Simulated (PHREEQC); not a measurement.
Consider water at 25 °C with 0.00064 mol/kgw BaCl2, 2.8e-05 mol/kgw Na2CO3 and 0.0003 mol/kgw MgSO4. Closed to the air; pH follows from the charge balance.

The numbers come from PHREEQC with the ion-association model, wateq4f.dat.

Precipitation was switched off in this run.

Task: Order these C species by the share of C that they hold, largest first: BaCO3, CO3-2, MgCO3, HCO3-, BaHCO3+.

Result: HCO3- (86 %), CO3-2 (10 %), BaCO3 (1.9 %), MgCO3 (1.7 %), BaHCO3+ (0.39 %)

The pH is 9.32 and the ionic strength 0.00295 mol/kgw. The solution is supersaturated, for example in Barite, so a real one may precipitate; this is no full list.
